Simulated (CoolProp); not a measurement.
A simple Rankine cycle with CF3OCH3 (HFE-143m): condensing at 305.15 K, boiler at 2.29 MPa, turbine inlet 356.6 K, turbine efficiency 0.65, pump efficiency 0.7, no recuperator. Each further row changes one setting.

Model: reference Helmholtz-energy equation of state, Akasaka 2012, in CoolProp.

```json
[
 {"case": "as stated", "thermal efficiency (%)": "6.8", "net work (kJ/kg)": "13.2", "heat in (kJ/kg)": "193", "turbine exit temperature (K)": "312.1", "volume ratio over the turbine": "[?]"},
 {"case": "turbine inlet 376.6 K", "thermal efficiency (%)": "[?]", "net work (kJ/kg)": "15.9", "heat in (kJ/kg)": "224", "turbine exit temperature (K)": "337.8", "volume ratio over the turbine": "3.62"},
 {"case": "condensing temperature 297.15 K", "thermal efficiency (%)": "[?]", "net work (kJ/kg)": "16.1", "heat in (kJ/kg)": "[?]", "turbine exit temperature (K)": "305.9", "volume ratio over the turbine": "5.00"},
 {"case": "boiler pressure 1.6 MPa", "thermal efficiency (%)": "[?]", "net work (kJ/kg)": "11.2", "heat in (kJ/kg)": "212", "turbine exit temperature (K)": "[?]", "volume ratio over the turbine": "[?]"},
 {"case": "turbine efficiency 0.55", "thermal efficiency (%)": "5.6", "net work (kJ/kg)": "10.8", "heat in (kJ/kg)": "193", "turbine exit temperature (K)": "314.2", "volume ratio over the turbine": "3.98"}
]
```

Q: Complete the blanks.

A: 
- as stated, volume ratio over the turbine: 3.93
- turbine inlet 376.6 K, thermal efficiency (%): 7.1
- condensing temperature 297.15 K, thermal efficiency (%): 7.9
- condensing temperature 297.15 K, heat in (kJ/kg): 204
- boiler pressure 1.6 MPa, thermal efficiency (%): 5.3
- boiler pressure 1.6 MPa, turbine exit temperature (K): 330.9
- boiler pressure 1.6 MPa, volume ratio over the turbine: 2.42
